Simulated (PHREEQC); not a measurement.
## Alkaline etch or developer with phosphoric acid bath: speciation

Solution A (0.092 mol TMAH and 5.4e-06 mol CO2 per kg of water) is mixed with solution B (0.18 mol/kgw NaH2PO4, 0.063 mol/kgw HCl and 5.9e-05 mol/kgw H3AsO4) at 25 °C; shares are by mass of water, 1 kg in all. Oxygen alone is held at its pressure in air (log pO2 = -0.68). No CO2 enters from the air. Only these solids could form: Halite, Nahcolite, Natron.

The numbers come from PHREEQC with the ion-association model, wateq4f.dat.

| share of solution B | pH | CO3-2 (mol/kgw) | H2PO4- (mol/kgw) | HCO3- (mol/kgw) | H2AsO4- (mol/kgw) |
|---|---|---|---|---|---|
| 0 | 12.85 | 5.39e-6 | 0 | 8.11e-9 | 0 |
| 0.1 | 12.50 | 4.35e-6 | 5.89e-9 | 1.31e-8 | 4.09e-13 |
| 0.2 | 11.71 | 3.51e-6 | 2.30e-7 | 6.24e-8 | 2.44e-11 |
| 0.3 | 7.55 | 1.33e-8 | 0.00853 | 3.53e-6 | 2.67e-6 |
| 0.4 | 6.67 | 1.17e-9 | 0.0420 | 2.35e-6 | 1.35e-5 |
| 0.5 | 6.10 | 1.52e-10 | 0.0755 | 1.15e-6 | 2.46e-5 |
| 0.6 | 4.03 | 1.52e-14 | 0.107 | 1.36e-8 | 3.48e-5 |
| 0.7 | 2.90 | 0 | 0.111 | 7.80e-10 | 3.49e-5 |
| 0.8 | 2.63 | 0 | 0.115 | 2.77e-10 | 3.52e-5 |
| 0.9 | 2.47 | 0 | 0.119 | 9.63e-11 | 3.56e-5 |
| 1 | 2.35 | 0 | 0.122 | 0 | 3.61e-5 |

Complexes and solids missing from the database can't appear. (CH3)4N+ isn't in the database: it is added as a free cation with an ion size of 4 Å. H3PO4, which wateq4f.dat lacks, is added to it with the constant of phreeqc.dat.
